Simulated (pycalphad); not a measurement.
Al-Ti solution, phase hcp, at 1250 K; mixing quantities and activities refer to the pure elements in the same phase at that temperature, stable or not. Over part of the range this solution is metastable.

Source of the numbers: pycalphad with the COST 507 light-alloy database (1999); pressure 1 atm. The data set is of 1999 and partly superseded. Al is not stable in this structure, so the reference rests on SGTE lattice stabilities.

```tsv
x(Ti)	ΔH mix (kJ/mol)	ΔG mix (kJ/mol)	excess S (J/mol/K)	a(Al)	a(Ti)	stable as one phase?
0.02	-2.29	-2.35	-0.76	0.980	3.32e-5	no: AL3M_D022 + liquid
0.05	-5.64	-5.38	-1.85	0.948	8.73e-5	no: AL3M_D022 + liquid
0.1	-10.95	-9.94	-3.51	0.882	0.000217	no: AL3M_D022 + liquid
0.2	-20.28	-17.68	-6.24	0.677	0.000960	no: AL3M_D022 + liquid
0.3	-27.38	-23.50	-8.19	0.413	0.00421	no: AL2TI + AL3M_D022
0.4	-31.84	-27.13	-9.36	0.190	0.0176	no: AL2TI + ALTI
0.5	-33.37	-28.39	-9.75	0.0663	0.0639	no: ALTI
0.6	-31.91	-27.20	-9.36	0.0182	0.184	no: ALM_D019 + ALTI
0.7	-27.51	-23.62	-8.19	0.00427	0.403	no: ALM_D019
0.8	-20.42	-17.82	-6.24	0.000943	0.669	no: ALM_D019 + hcp
0.9	-11.06	-10.05	-3.51	0.000202	0.879	yes
0.95	-5.70	-5.45	-1.85	7.87e-5	0.947	no: bcc
0.98	-2.31	-2.38	-0.76	2.92e-5	0.980	no: bcc
```
